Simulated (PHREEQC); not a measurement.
Part of a PHREEQC output (ion-association model, wateq4f.dat) (species under 1e-09 mol/kgw left out):

```
Initial solution 1.

-----------------------------Solution composition------------------------------

	Elements           Molality       Moles

	Cl                8.200e-02   8.200e-02
	Mn(2)             3.600e-04   3.600e-04
	S(6)              3.600e-04   3.600e-04
	Zn                4.100e-02   4.100e-02

----------------------------Description of solution----------------------------

                                       pH  =   5.231      Charge balance
                                       pe  =   4.000
                        Activity of water  =   0.998
                 Ionic strength (mol/kgw)  =   1.182e-01
                       Mass of water (kg)  =   1.000e+00
                 Total alkalinity (eq/kg)  =   4.083e-16
                       Temperature (°C)  =  20.00
                  Electrical balance (eq)  =   1.703e-14
 Percent error, 100*(Cat-|An|)/(Cat+|An|)  =   0.00
                               Iterations  =   7
                                  Total H  = 1.110124e+02
                                  Total O  = 5.550766e+01

----------------------------Distribution of species----------------------------

                                               Log       Log       Log    mole V
   Species          Molality    Activity  Molality  Activity     Gamma  cm³/mol

   H+              7.171e-06   5.878e-06    -5.144    -5.231    -0.086      0.00
   OH-             1.536e-09   1.153e-09    -8.814    -8.938    -0.125     (0)
   H2O             5.551e+01   9.979e-01     1.744    -0.001     0.000     18.05
Cl            8.200e-02
   Cl-             7.921e-02   5.968e-02    -1.101    -1.224    -0.123     (0)
   ZnCl+           2.485e-03   1.885e-03    -2.605    -2.725    -0.120     (0)
   ZnCl2           1.123e-04   1.154e-04    -3.949    -3.938     0.012     (0)
   MnCl+           3.859e-05   2.987e-05    -4.413    -4.525    -0.111     (0)
   ZnCl3-          9.883e-06   7.499e-06    -5.005    -5.125    -0.120     (0)
   ZnOHCl          4.796e-06   4.928e-06    -5.319    -5.307     0.012     (0)
   MnCl2           7.574e-07   7.783e-07    -6.121    -6.109     0.012     (0)
   ZnCl4-2         6.002e-07   2.154e-07    -6.222    -6.667    -0.445     (0)
   MnCl3-          1.653e-08   1.279e-08    -7.782    -7.893    -0.111     (0)
Mn(2)         3.600e-04
   Mn+2            3.195e-04   1.229e-04    -3.496    -3.911    -0.415     (0)
   MnCl+           3.859e-05   2.987e-05    -4.413    -4.525    -0.111     (0)
   MnSO4           1.145e-06   1.176e-06    -5.941    -5.929     0.012     (0)
   MnCl2           7.574e-07   7.783e-07    -6.121    -6.109     0.012     (0)
   MnCl3-          1.653e-08   1.279e-08    -7.782    -7.893    -0.111     (0)
S(6)          3.600e-04
   ZnSO4           1.912e-04   1.964e-04    -3.719    -3.707     0.012     (0)
   SO4-2           1.671e-04   5.933e-05    -3.777    -4.227    -0.450     (0)
   MnSO4           1.145e-06   1.176e-06    -5.941    -5.929     0.012     (0)
   Zn(SO4)2-2      2.751e-07   9.852e-08    -6.561    -7.006    -0.446     (0)
   HSO4-           3.975e-08   3.047e-08    -7.401    -7.516    -0.115     (0)
Zn            4.100e-02
   Zn+2            3.819e-02   1.469e-02    -1.418    -1.833    -0.415     (0)
   ZnCl+           2.485e-03   1.885e-03    -2.605    -2.725    -0.120     (0)
   ZnSO4           1.912e-04   1.964e-04    -3.719    -3.707     0.012     (0)
   ZnCl2           1.123e-04   1.154e-04    -3.949    -3.938     0.012     (0)
   ZnCl3-          9.883e-06   7.499e-06    -5.005    -5.125    -0.120     (0)
   ZnOHCl          4.796e-06   4.928e-06    -5.319    -5.307     0.012     (0)
   ZnOH+           2.403e-06   1.859e-06    -5.619    -5.731    -0.111     (0)
   ZnCl4-2         6.002e-07   2.154e-07    -6.222    -6.667    -0.445     (0)
   Zn(SO4)2-2      2.751e-07   9.852e-08    -6.561    -7.006    -0.446     (0)
   Zn(OH)2         5.186e-09   5.329e-09    -8.285    -8.273     0.012     (0)

------------------------------Saturation indices-------------------------------

  Phase               SI** log IAP   log K(293 K,   1 atm)

  Bianchite        -4.30     -6.07   -1.76  ZnSO4:6H2O
  Birnessite      -18.59     25.01   43.60  MnO2
  Goslarite        -4.06     -6.07   -2.00  ZnSO4:7H2O
  H2(g)           -18.46    -21.59   -3.13  H2
  H2O(g)           -1.64     -0.00    1.64  H2O
  Hausmannite     -24.18     38.11   62.29  Mn3O4
  Manganite        -9.56     15.78   25.34  MnOOH
  MnCl2:4H2O       -8.86     -6.36    2.49  MnCl2:4H2O
  MnSO4           -11.00     -8.14    2.86  MnSO4
  Nsutite         -17.55     25.01   42.56  MnO2
  O2(g)           -47.99    -50.84   -2.85  O2
  Pyrochroite      -8.65      6.55   15.20  Mn(OH)2
  Pyrolusite      -17.18     25.01   42.19  MnO2
  Zincite(c)       -2.79      8.63   11.41  ZnO
  Zincosite        -9.31     -6.06    3.25  ZnSO4
  Zn(OH)2-a        -3.82      8.63   12.45  Zn(OH)2
  Zn(OH)2-b        -3.12      8.63   11.75  Zn(OH)2
  Zn(OH)2-c        -3.57      8.63   12.20  Zn(OH)2
  Zn(OH)2-e        -2.87      8.63   11.50  Zn(OH)2
  Zn(OH)2-g        -3.08      8.63   11.71  Zn(OH)2
  Zn2(OH)2SO4      -4.93      2.57    7.50  Zn2(OH)2SO4
  Zn2(OH)3Cl       -4.40     10.80   15.20  Zn2(OH)3Cl
  Zn3O(SO4)2      -23.29     -3.49   19.80  ZnO:2ZnSO4
  Zn4(OH)6SO4      -8.58     19.82   28.40  Zn4(OH)6SO4
  Zn5(OH)8Cl2      -8.27     30.23   38.50  Zn5(OH)8Cl2
  ZnCl2           -11.53     -4.28    7.25  ZnCl2
  ZnMetal         -36.05     -9.83   26.22  Zn
  ZnO(a)           -2.68      8.63   11.31  ZnO
  ZnSO4:H2O        -5.62     -6.06   -0.44  ZnSO4:H2O

**For a gas, SI = log10(fugacity). Fugacity = pressure * phi / 1 atm.
  For ideal gases, phi = 1.
```

### Question
What share of the Mn does its main species hold, and what mean charge does dissolved Mn carry?

### Answer
Mn+2 holds 89 % of the Mn; over all its species the charge per Mn is 1.88.

Precipitation was switched off in this run. Rows of some solids may be left out of the saturation table. The pe isn't typed and stays at its default of 4, so the indices of metals, sulfur and redox gases mean little.
